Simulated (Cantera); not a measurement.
Cantera with NASA thermochemical tables; ideal gases at 1 bar, condensed phases pure. Values are per mole of reaction as written; species without (g) are pure solids or liquids, kept so even where they would boil at 1 bar.

NO(g) + Hg ⇌ N(g) + HgO, with ΔH° = 290.6 kJ and ΔS° = -63.1 J/K at 300 K.

Question: How far is the shortcut ΔG° ≈ ΔH°(300 K) − T·ΔS°(300 K) from the full temperature-dependent value at 375, 400, 425, 450, 475, 500, 525, 550, 575, 600, 625 K?

Answer: 
```tsv
T (K)	shortcut (kJ)	full (kJ)	difference (kJ)	difference in log10 K
375	314.3	314.2	0.1	-0.01
400	315.9	315.8	0.1	-0.02
425	317.5	317.3	0.2	-0.03
450	319.1	318.7	0.3	-0.04
475	320.6	320.2	0.4	-0.05
500	322.2	321.7	0.5	-0.06
525	323.8	323.1	0.7	-0.07
550	325.4	324.5	0.9	-0.08
575	326.9	325.9	1.1	-0.10
600	328.5	327.3	1.3	-0.11
625	330.1	328.6	1.5	-0.12
```
The shortcut ignores the heat-capacity change of the reaction.
